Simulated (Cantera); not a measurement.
An adiabatic, constant-volume homogeneous reactor starts with CH4 : CO : O2 : N2 = 1 : 0.054 : 1.07 : 7.89 (molar parts), equivalence ratio 1.9, at 1750 K and 0.570 bar. Integrator tolerance rtol = 1e-08.

Cantera simulation using GRI-Mech 3.0 (53 species, 325 reactions); the numbers are that mechanism's predictions, not measurements.

Q: What does this change do: O2 1.07 to 1.3 parts?

A: 
```json
[
 {"quantity": "time of steepest temperature rise", "before": "0.424 ms", "after": "0.356 ms"},
 {"quantity": "temperature at 0.400 s", "before": "2629 K", "after": "2778 K"},
 {"quantity": "equilibrium temperature", "before": "2629 K", "after": "2778 K"},
 {"quantity": "x(CH4) at 0.400 s", "before": "1.08e-12 (gas-phase equilibrium 1.22e-12)", "after": "<1e-12 (gas-phase equilibrium <1e-12)"},
 {"quantity": "x(CO) at 0.400 s", "before": "0.0828 (gas-phase equilibrium 0.0828)", "after": "0.0747 (gas-phase equilibrium 0.0747)"},
 {"quantity": "x(O2) at 0.400 s", "before": "0.000123 (gas-phase equilibrium 0.000123)", "after": "0.00137 (gas-phase equilibrium 0.00137)"},
 {"quantity": "x(CH2CO) at 0.400 s", "before": "<1e-12 (gas-phase equilibrium <1e-12)", "after": "<1e-12 (gas-phase equilibrium <1e-12)"},
 {"quantity": "x(H2O2) at 0.400 s", "before": "8.53e-9 (gas-phase equilibrium 8.53e-9)", "after": "4.75e-8 (gas-phase equilibrium 4.75e-8)"},
 {"quantity": "x(CH2) at 0.400 s", "before": "<1e-12 (gas-phase equilibrium <1e-12)", "after": "<1e-12 (gas-phase equilibrium <1e-12)"},
 {"quantity": "x(CO2) at 0.400 s", "before": "0.0126 (gas-phase equilibrium 0.0126)", "after": "0.0198 (gas-phase equilibrium 0.0198)"}
]
```
